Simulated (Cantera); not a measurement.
Thermodynamics of titanium nitride, carbide and oxide coatings, feed Ti(OiPr)4 + NH3 + N2

Input: 1 mol Ti(OiPr)4, 21 mol NH3, 9.5 mol N2, held at 1075 K and 133 Pa.

These are equilibrium values from Cantera (NASA tables, ideal gas, pure condensed phases), not measurements of a reactor. Candidate condensed phases: C, C6H6, C7H8, C8H18, H2O, Ti, TiC, TiN, TiO, TiO2, Ti2O3, Ti3O5, Ti4O7; 139 gas species. The feed counts by its element totals alone. TiN: taken at fixed stoichiometry. Rates play no part.

| Quantity | Result |
|---|---|
| x(H2) | 0.659 |
| x(N2) | 0.283 |
| x(CO) | 0.0580 |
| x(CH4) | 2.61e-5 |
| x(HCN) | 6.84e-6 |
| x(H2O) | 6.44e-6 |
| n(C(graphite)) | 8.00 mol |
| n(TiN(s)) | 1.00 mol |
| gas amount | 69.00 mol |
| log10 activity of Ti2O3(s) (absent) | -2.60 |
| log10 activity of Ti3O5(s) (absent) | -3.88 |
| log10 activity of Ti4O7(s) (absent) | -5.32 |
